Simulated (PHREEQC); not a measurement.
A solution holds 0.0035 mol/kgw SrCl2, 0.014 mol/kgw Na2SO4 and 0.0002 mol/kgw MgSO4, at 20 °C. Closed to the air; pH follows from the charge balance.

The numbers come from PHREEQC with the ion-association model, phreeqc.dat.

The ionic strength is 0.0468 mol/kgw and the specific conductance is 3010 µS/cm.

```csv
species,molality,activity,log γ
Na+,0.0272,0.0226,-0.081
SO4-2,0.0122,0.00577,-0.325
Cl-,0.00700,0.00574,-0.086
Sr+2,0.00232,0.00113,-0.313
SrSO4,0.00118,0.00119,0.005
NaSO4-,0.000759,0.000633,-0.079
Mg+2,0.000127,6.26e-5,-0.305
MgSO4,7.35e-5,7.43e-5,0.005
OH-,1.20e-7,9.82e-8,-0.088
```

Precipitation was switched off in this run. The solution is supersaturated, for example in Celestite, so a real one may precipitate; this is no full list.
